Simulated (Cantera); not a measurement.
# Dilute partial oxidation

A perfectly stirred reactor is fed with C2H4 : O2 : N2 = 0.024 : 0.022 : 1 (molar parts), equivalence ratio 3.3, at 1.90 bar; it is held at 1350 K, and followed from long to short residence time.

Model: GRI-Mech 3.0 (53 species, 325 reactions), integrated in Cantera. GRI-Mech 3.0 was tuned for natural gas; its chemistry of ethylene as a main component is partial and can be far from experiment. The temperature is held fixed by assumption; the heat of reaction is taken as removed at once.

```json
[
 {"τ (s)": "0.49", "x C2H4": "0.00106", "x O2": "0.000575", "x HCO": "3.69e-9", "x H": "4.31e-6", "x OH": "6.18e-8"},
 {"τ (s)": "0.31", "x C2H4": "0.00122", "x O2": "0.000700", "x HCO": "5.66e-9", "x H": "5.33e-6", "x OH": "8.36e-8"},
 {"τ (s)": "0.19", "x C2H4": "0.00142", "x O2": "0.000859", "x HCO": "9.00e-9", "x H": "6.68e-6", "x OH": "1.17e-7"},
 {"τ (s)": "0.12", "x C2H4": "0.00166", "x O2": "0.00104", "x HCO": "1.40e-8", "x H": "8.23e-6", "x OH": "1.61e-7"},
 {"τ (s)": "0.072", "x C2H4": "0.00199", "x O2": "0.00128", "x HCO": "2.30e-8", "x H": "1.03e-5", "x OH": "2.32e-7"},
 {"τ (s)": "0.045", "x C2H4": "0.00236", "x O2": "0.00154", "x HCO": "3.66e-8", "x H": "1.27e-5", "x OH": "3.28e-7"},
 {"τ (s)": "0.028", "x C2H4": "0.00282", "x O2": "0.00186", "x HCO": "5.87e-8", "x H": "1.55e-5", "x OH": "4.69e-7"},
 {"τ (s)": "0.017", "x C2H4": "0.00339", "x O2": "0.00227", "x HCO": "9.65e-8", "x H": "1.90e-5", "x OH": "6.88e-7"},
 {"τ (s)": "0.011", "x C2H4": "0.00398", "x O2": "0.00269", "x HCO": "1.49e-7", "x H": "2.26e-5", "x OH": "9.67e-7"},
 {"τ (s)": "0.0066", "x C2H4": "0.00478", "x O2": "0.00327", "x HCO": "2.46e-7", "x H": "2.76e-5", "x OH": "1.45e-6"},
 {"τ (s)": "0.0041", "x C2H4": "0.00562", "x O2": "0.00393", "x HCO": "3.91e-7", "x H": "3.31e-5", "x OH": "2.12e-6"}
]
```
x: mole fraction; the columns are a selection and need not sum to one.
